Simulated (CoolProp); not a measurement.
A single-stage vapour-compression cycle with the fluid: evaporating at 248.15 K (dew point), condensing at 310.15 K (bubble point), superheat 5 K, subcooling 8 K, compressor efficiency 0.85, no pressure losses. The same conditions are run with several fluids, on thermodynamics alone (safety and materials aside).

Values from CoolProp's reference Helmholtz-energy equation of state of each fluid (hydrogen sulfide: Lemmon 2006; R1123: Akasaka 2020; R22: Kamei 1995; R1224YDZ: Akasaka 2023; ammonia: Gao 2020; R134a: Tillner-Roth 1994).

```json
[
 {"fluid": "hydrogen sulfide", "cooling COP": "2.63", "pressure ratio": "5.84", "discharge temperature (K)": "412.8", "refrigerating effect (kJ/kg)": "392", "volumetric capacity (kJ/m³)": "3100"},
 {"fluid": "R1123", "cooling COP": "2.36", "pressure ratio": "5.86", "discharge temperature (K)": "338.2", "refrigerating effect (kJ/kg)": "120", "volumetric capacity (kJ/m³)": "2500"},
 {"fluid": "R22", "cooling COP": "2.70", "pressure ratio": "7.07", "discharge temperature (K)": "359.1", "refrigerating effect (kJ/kg)": "163", "volumetric capacity (kJ/m³)": "1420"},
 {"fluid": "R1224YDZ", "cooling COP": "2.79", "pressure ratio": "13.8", "discharge temperature (K)": "322.6", "refrigerating effect (kJ/kg)": "131", "volumetric capacity (kJ/m³)": "151"},
 {"fluid": "ammonia", "cooling COP": "2.68", "pressure ratio": "9.44", "discharge temperature (K)": "446.1", "refrigerating effect (kJ/kg)": "1110", "volumetric capacity (kJ/m³)": "1400"},
 {"fluid": "R134a", "cooling COP": "2.69", "pressure ratio": "8.81", "discharge temperature (K)": "332.7", "refrigerating effect (kJ/kg)": "147", "volumetric capacity (kJ/m³)": "791"}
]
```
